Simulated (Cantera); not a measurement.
Source: NASA polynomial tables (part measured, part estimated), evaluated in Cantera. Values are per mole of reaction as written; species without (g) are pure solids or liquids, kept so even where they would boil at 1 bar.

### Question
Between 300 and 975 K, where is each reaction favourable under standard conditions?
- 3 Na₂SO₄ ⇌ 3 S + 4 O₃(g) + 6 Na(g)

### Answer
- 3 Na₂SO₄ ⇌ 3 S + 4 O₃(g) + 6 Na(g): ΔG° is 4917 kJ at 300 K and 3936 kJ at 975 K; it stays positive (K < 1). ΔH° is 5285 kJ and ΔS° 1384 J/K at 975 K.
